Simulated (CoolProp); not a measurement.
Values from CoolProp's reference Helmholtz-energy equation of state, Akasaka 2012.

Question: Give the vapour pressure (kPa), liquid density (kg/m³), vapour density (kg/m³), enthalpy of vaporisation (kJ/kg) of saturated CF3OCH3 (HFE-143m) at 273.7 K.

Answer: 
```tsv
T (K)	p (kPa)	liquid density (kg/m³)	vapour density (kg/m³)	enthalpy of vaporisation (kJ/kg)
273.7	262	1170	12.7	198
```
